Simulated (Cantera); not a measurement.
Cantera with NASA thermochemical tables; ideal gases at 1 bar, condensed phases pure. Values are per mole of reaction as written; species without (g) are pure solids or liquids, kept so even where they would boil at 1 bar.

O3(g) + 6 CrN = 3 N2O(g) + 6 Cr

```
T (K)    ΔH° (kJ)   ΔS° (J/K)    ΔG° (kJ)     log10 K
-----  ----------  ----------  ----------  ----------
300         806.6       338.9       704.9     -122.74
423         798.0       314.5       664.9      -82.11
573    (withheld)  (withheld)  (withheld)  (withheld)
723    (withheld)  (withheld)  (withheld)  (withheld)
873         780.7       285.6       531.4      -31.80
1023        777.6       282.3       488.9      -24.96
1173        776.3       281.0       446.6      -19.89
1323        777.0       281.6       404.5      -15.97
1473        779.7       283.5       362.1      -12.84
```

Problem. What belongs in the gaps?

Solution. 
- 573, ΔH° (kJ): 790.9
- 573, ΔS° (J/K): 300.0
- 573, ΔG° (kJ): 619.0
- 573, log10 K: -56.42
- 723, ΔH° (kJ): 785.3
- 723, ΔS° (J/K): 291.3
- 723, ΔG° (kJ): 574.7
- 723, log10 K: -41.52
